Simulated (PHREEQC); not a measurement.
Part of a PHREEQC output (ion-association model, phreeqc.dat) (species under 1e-09 mol/kgw left out):

```
Initial solution 1.

-----------------------------Solution composition------------------------------

	Elements           Molality       Moles

	C(4)              1.800e-02   1.800e-02
	K                 3.160e-01   3.160e-01
	P                 2.800e-01   2.800e-01
	Si                1.700e-06   1.700e-06

----------------------------Description of solution----------------------------

                                       pH  =   5.782      Charge balance
                                       pe  =   4.000
    Specific Conductance (µS/cm,  25°C)  = 24801
                        Density (g/cm³)  =   1.02461
                               Volume (L)  =   1.01538
                        Activity of water  =   0.990
                 Ionic strength (mol/kgw)  =   3.392e-01
                       Mass of water (kg)  =   1.000e+00
                 Total alkalinity (eq/kg)  =   3.600e-02
                       Total CO2 (mol/kg)  =   1.800e-02
                       Temperature (°C)  =  25.00
                  Electrical balance (eq)  =  -5.965e-13
 Percent error, 100*(Cat-|An|)/(Cat+|An|)  =  -0.00
                               Iterations  =   8
                                  Total H  = 1.115468e+02
                                  Total O  = 5.666739e+01

----------------------------Distribution of species----------------------------

                                               Log       Log       Log    mole V
   Species          Molality    Activity  Molality  Activity     Gamma  cm³/mol

   H+              2.126e-06   1.653e-06    -5.672    -5.782    -0.109      0.00
   OH-             9.126e-09   6.058e-09    -8.040    -8.218    -0.178     -3.22
   H2O             5.551e+01   9.896e-01     1.744    -0.005     0.000     18.07
C(4)          1.800e-02
   CO2             1.283e-02   1.387e-02    -1.892    -1.858     0.034     34.43
   HCO3-           5.168e-03   3.692e-03    -2.287    -2.433    -0.146     25.98
   (CO2)2          3.264e-06   3.530e-06    -5.486    -5.452     0.034     68.87
   CO3-2           4.022e-07   1.047e-07    -6.396    -6.980    -0.584     -3.03
K             3.160e-01
   K+              3.122e-01   2.097e-01    -0.506    -0.678    -0.173      9.45
   KHPO4-          3.824e-03   2.732e-03    -2.417    -2.564    -0.146     39.02
P             2.800e-01
   H2PO4-          2.491e-01   1.779e-01    -0.604    -0.750    -0.146     34.11
   HPO4-2          2.705e-02   6.681e-03    -1.568    -2.175    -0.607      8.79
   KHPO4-          3.824e-03   2.732e-03    -2.417    -2.564    -0.146     39.02
   H3PO4           4.006e-05   4.331e-05    -4.397    -4.363     0.034     47.41
   PO4-3           5.956e-08   1.822e-09    -7.225    -8.740    -1.514    -18.90
Si            1.700e-06
   H4SiO4          1.700e-06   1.838e-06    -5.770    -5.736     0.034     52.08

------------------------------Saturation indices-------------------------------

  Phase               SI** log IAP   log K(298 K,   1 atm)

  Chalcedony       -2.18     -5.73   -3.55  SiO2
  CO2(g)           -0.39     -1.86   -1.47  CO2
  H2(g)           -19.61    -22.71   -3.10  H2
  H2O(g)           -1.51     -0.00    1.50  H2O
  O2(g)           -44.07    -46.96   -2.89  O2
  Quartz           -1.75     -5.73   -3.98  SiO2
  SiO2(a)          -3.01     -5.73   -2.71  SiO2

**For a gas, SI = log10(fugacity). Fugacity = pressure * phi / 1 atm.
  For ideal gases, phi = 1.
```

Q: What share of the C does its main species hold, and what mean charge does dissolved C carry?

A: CO2 holds 71 % of the C; over all its species the charge per C is -0.29.

No solid was allowed to form. Species that the database lacks are ignored. Rows of some solids may be left out of the saturation table. The pe isn't typed and stays at its default of 4, so the indices of metals, sulfur and redox gases mean little.
